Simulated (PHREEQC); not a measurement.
PHREEQC input (ion-association model, wateq4f.dat):

```
SOLUTION 1
  temp 25
  units mmol/kgw
  pH 7 charge
  F 10.6
  N(-3) 1.1
  B 2.1
END
```

Output (species under 1e-12 mol/kgw left out):

```
Initial solution 1.

-----------------------------Solution composition------------------------------

	Elements           Molality       Moles

	B                 2.100e-03   2.100e-03
	F                 1.060e-02   1.060e-02
	N(-3)             1.100e-03   1.100e-03

----------------------------Description of solution----------------------------

                                       pH  =   2.766      Charge balance
                                       pe  =   4.000
                        Activity of water  =   1.000
                 Ionic strength (mol/kgw)  =   2.909e-03
                       Mass of water (kg)  =   1.000e+00
                 Total alkalinity (eq/kg)  =  -9.500e-03
                       Temperature (°C)  =  25.00
                  Electrical balance (eq)  =   3.298e-13
 Percent error, 100*(Cat-|An|)/(Cat+|An|)  =   0.00
                               Iterations  =  13
                                  Total H  = 1.110238e+02
                                  Total O  = 5.550811e+01

----------------------------Distribution of species----------------------------

                                               Log       Log       Log    mole V
   Species          Molality    Activity  Molality  Activity     Gamma  cm³/mol

   H+              1.809e-03   1.713e-03    -2.743    -2.766    -0.024      0.00
   OH-             6.202e-12   5.843e-12   -11.207   -11.233    -0.026     (0)
   H2O             5.551e+01   9.998e-01     1.744    -0.000     0.000     18.07
B             2.100e-03
   BF4-            1.344e-03   1.265e-03    -2.872    -2.898    -0.026     (0)
   H3BO3           5.364e-04   5.368e-04    -3.271    -3.270     0.000     (0)
   BF3OH-          1.538e-04   1.447e-04    -3.813    -3.839    -0.026     (0)
   BF2(OH)2-       6.537e-05   6.152e-05    -4.185    -4.211    -0.026     (0)
   BF(OH)3-        2.843e-07   2.676e-07    -6.546    -6.573    -0.026     (0)
   H2BO3-          1.916e-10   1.803e-10    -9.718    -9.744    -0.026     (0)
F             1.060e-02
   HF              3.215e-03   3.217e-03    -2.493    -2.493     0.000     (0)
   BF4-            1.344e-03   1.265e-03    -2.872    -2.898    -0.026     (0)
   F-              1.329e-03   1.252e-03    -2.876    -2.902    -0.026     (0)
   BF3OH-          1.538e-04   1.447e-04    -3.813    -3.839    -0.026     (0)
   BF2(OH)2-       6.537e-05   6.152e-05    -4.185    -4.211    -0.026     (0)
   H2F2            2.696e-05   2.697e-05    -4.569    -4.569     0.000     (0)
   HF2-            1.641e-05   1.546e-05    -4.785    -4.811    -0.026     (0)
   BF(OH)3-        2.843e-07   2.676e-07    -6.546    -6.573    -0.026     (0)
N(-3)         1.100e-03
   NH4+            1.100e-03   1.037e-03    -2.959    -2.984    -0.026     (0)
   NH3             3.449e-10   3.449e-10    -9.462    -9.462     0.000     (0)

------------------------------Saturation indices-------------------------------

  Phase               SI** log IAP   log K(298 K,   1 atm)

  H2(g)           -13.53    -16.68   -3.15  H2
  H2O(g)           -1.51     -0.00    1.51  H2O
  NH3(g)          -11.23     -9.46    1.77  NH3
  O2(g)           -56.12    -59.02   -2.89  O2

**For a gas, SI = log10(fugacity). Fugacity = pressure * phi / 1 atm.
  For ideal gases, phi = 1.
```

Precipitation was switched off in this run. Real BF4- forms and hydrolyses slowly; the run takes it at equilibrium. Rows of some solids may be left out of the saturation table. The pe isn't typed and stays at its default of 4, so the indices of metals, sulfur and redox gases mean little.
